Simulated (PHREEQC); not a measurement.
Predominance of Fe at 25 °C: total Fe 9e-06 mol/kgw, C(4) 0.00033, in an inert sodium salt; pH is set by adding NaOH or an inert acid, and the ionic strength runs from 0.011 to 0.15 mol/kgw over the map. No CO2 enters from the air. The second axis is pe, inside the stability field of water, with full redox equilibrium; C(-4) is shut off. Only these solids could form: Hematite, Siderite, Magnetite.  Each point names the form that holds most of the Fe.

Model: ion-association model, wateq4f.dat, run in PHREEQC.

### Question
At pe = -2, how does the predominant form change with pH (grid from 3 to 13, step 1)?

### Answer
Fe+2 at pH 3 to 6; Hematite (solid) at pH 7 to 13.

### Question
At pe = 16, how does the predominant form change with pH (grid from 1 to 4, step 1)?

### Answer
Fe+3 at pH 1; Hematite (solid) at pH 2 to 4.

Phases and species missing from the database can't appear, and slow reactions may keep a real system off this map.  Solid Fe(OH)2 and iron metal are not in the database.
